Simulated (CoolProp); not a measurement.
A single-stage vapour-compression cycle with R1234yf: evaporating at 214.15 K (dew point), condensing at 283.15 K (bubble point), superheat 8 K, subcooling 0 K, compressor efficiency 0.9, no pressure losses. Each further row changes one setting.

Values from CoolProp's reference Helmholtz-energy equation of state, Lemmon 2022.

```csv
case,cooling COP,pressure ratio,discharge temperature (K),refrigerating effect (kJ/kg),volumetric capacity (kJ/m³)
as stated,1.96,19.6,302.6,116,163
evaporating temperature 219.15 K,2.23,14.7,300.4,120,___
condensing temperature 278.15 K,2.20,16.7,___,123,172
subcooling 5 K,___,19.6,302.6,123,172
superheat 18 K,2.00,19.6,313.2,___,___
compressor efficiency 0.8,1.74,19.6,310.2,116,163
```

Question: Fill in the missing entries.

Answer: 
- evaporating temperature 219.15 K, volumetric capacity (kJ/m³): 220
- condensing temperature 278.15 K, discharge temperature (K): 297.8
- subcooling 5 K, cooling COP: 2.07
- superheat 18 K, refrigerating effect (kJ/kg): 124
- superheat 18 K, volumetric capacity (kJ/m³): 165
